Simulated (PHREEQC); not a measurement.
A solution holds 0.0087 mol/kgw HF, 0.00083 mol/kgw H2SiF6 and 0.00023 mol/kgw HNO3, at 20 °C. Closed to the air; pH follows from the charge balance.

All values are PHREEQC results (ion-association model, wateq4f.dat), not measurements.

Q: Give the saturation index SI = log(IAP/K) of Quartz (SiO2), SiO2(a) (SiO2), Chalcedony (SiO2), before anything precipitates. Which could form?

A: Quartz -2.64; SiO2(a) -3.94; Chalcedony -3.09. All of them are undersaturated. (pH 2.48.)

SiF6-2 is the database's only silicon fluoride.

A positive SI says that a solid can form, not how fast.
